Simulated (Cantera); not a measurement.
Input (Python, Cantera) and output of one run.

```python
import numpy as np
import cantera as ct

gas_names = """
    H2 HF F K
""".split()
cond_names = """
    KHF2(a) KHF2(b) KHF2(L) K(cr) K(L)
""".split()


def load(file, names, dense=False):
    # The tables refer to 1 bar. Condensed volumes are neglected.
    table = {s.name: s for s in ct.Species.list_from_file(file)}
    out = []
    for n in names:
        d = dict(table[n].input_data)
        d["thermo"] = dict(d["thermo"], **{"reference-pressure": 1e5})
        if dense:
            d["equation-of-state"] = {"model": "constant-volume", "density": "1e6 g/cm^3"}
        out.append(ct.Species.from_dict(d))
    return out


species = {s.name: s for s in load("nasa_gas.yaml", gas_names) + load("nasa_condensed.yaml", cond_names)}
# Each term lists the table entries of one substance; the one whose range holds T is used.
reactions = {
    '2 KHF2 + H2(g) = 4 HF(g) + 2 K':
        [(-2, ['KHF2(a)', 'KHF2(b)', 'KHF2(L)']), (-1, ['H2']), (4, ['HF']), (2, ['K(cr)', 'K(L)'])],
    'F(g) + HF(g) + K(g) = KHF2':
        [(-1, ['F']), (-1, ['HF']), (-1, ['K']), (1, ['KHF2(a)', 'KHF2(b)', 'KHF2(L)'])],
}


def pick(names, T):
    return next(species[n] for n in names if species[n].thermo.min_temp <= T <= species[n].thermo.max_temp)


results = []
for label, terms in reactions.items():
    print(label)
    print("     T/K   dH/kJ  dS/(J/K)   dG/kJ   log10 K")
    for T in [300, 1198, 1223, 1248, 1273, 1298, 1323, 1348, 1373]:
        used = [(nu, pick(names, T)) for nu, names in terms]
        dH = sum(nu * s.thermo.h(T) for nu, s in used) / 1e6
        dS = sum(nu * s.thermo.s(T) for nu, s in used) / 1e3
        dG = dH - T * dS / 1e3
        logK = -dG * 1e6 / (ct.gas_constant * T * np.log(10))
        results.append((label, T, dH, dS, dG, logK, [s.name for _, s in used]))
        print(f"{T:8g} {dH:8.1f} {dS:8.1f} {dG:8.1f} {logK:8.2f}")
```

Output:

```
2 KHF2 + H2(g) = 4 HF(g) + 2 K
     T/K   dH/kJ  dS/(J/K)   dG/kJ   log10 K
     300    772.4    485.5    626.7  -109.12
    1198    695.6    362.4    261.4   -11.40
    1223    694.3    361.4    252.4   -10.78
    1248    693.1    360.4    243.3   -10.18
    1273    691.9    359.5    234.3    -9.62
    1298    690.8    358.5    225.4    -9.07
    1323    689.6    357.7    216.4    -8.54
    1348    688.5    356.8    207.5    -8.04
    1373    687.4    356.1    198.6    -7.55
F(g) + HF(g) + K(g) = KHF2
     T/K   dH/kJ  dS/(J/K)   dG/kJ   log10 K
     300   -827.1   -388.7   -710.5   123.71
    1198   -783.7   -316.4   -404.6    17.64
    1223   -782.9   -315.8   -396.7    16.94
    1248   -782.1   -315.1   -388.8    16.27
    1273   -781.3   -314.5   -381.0    15.63
    1298   -780.5   -313.9   -373.1    15.01
    1323   -779.7   -313.3   -365.3    14.42
    1348   -779.0   -312.7   -357.4    13.85
    1373   -778.2   -312.1   -349.6    13.30
```

Source: NASA polynomial tables (part measured, part estimated), evaluated in Cantera. Condensed species are held in their standard states even where they would react or evaporate.
